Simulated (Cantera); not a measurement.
Source: NASA polynomial tables (part measured, part estimated), evaluated in Cantera. Values are per mole of reaction as written; species without (g) are pure solids or liquids, kept so even where they would boil at 1 bar.

4 Ti₃O₅ = O₂(g) + 6 Ti₂O₃, with ΔH° = 711.8 kJ and ΔS° = 152.9 J/K at 300 K.

Question: How far is the shortcut ΔG° ≈ ΔH°(300 K) − T·ΔS°(300 K) from the full temperature-dependent value at 875, 975, 1075, 1175, 1275 K?

Answer: 
| T (K) | shortcut (kJ) | full (kJ) | difference (kJ) | difference in log10 K |
|---|---|---|---|---|
| 875 | 578.1 | 608.9 | -30.8 | 1.84 |
| 975 | 562.8 | 597.4 | -34.6 | 1.85 |
| 1075 | 547.5 | 585.1 | -37.6 | 1.83 |
| 1175 | 532.2 | 572.2 | -40.0 | 1.78 |
| 1275 | 516.9 | 558.8 | -41.9 | 1.72 |
The shortcut ignores the heat-capacity change of the reaction.
